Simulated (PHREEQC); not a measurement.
A made-up water analysis in mmol/kgw, 60 °C, pH 2.06:

| constituent | mmol/kgw |
|---|---|
| Na | 56 |
| K | 0.897 |
| Ca | 7.87 |
| Mg | 9.97 |
| Cl | 32.4 |
| S(6) | 40.1 |
| Ba | 0.02 |

Valence states are taken as typed.

The numbers come from PHREEQC with the Pitzer model, pitzer.dat.

Problem. The ionic strength comes out as 0.142 mol/kgw. What activity coefficients do SO4-2, HSO4-, Ca+2, Ba+2, H+ get?

Solution. SO4-2 0.22, HSO4- 0.74, Ca+2 0.23, Ba+2 0.26, H+ 0.74. Single-ion values are on the MacInnes scale.

No solid was allowed to form. Saturation is exceeded, for instance for Barite; the values hold only as long as no solid forms. Species that the database lacks are ignored. Constants without temperature data keep their 25 °C values here.
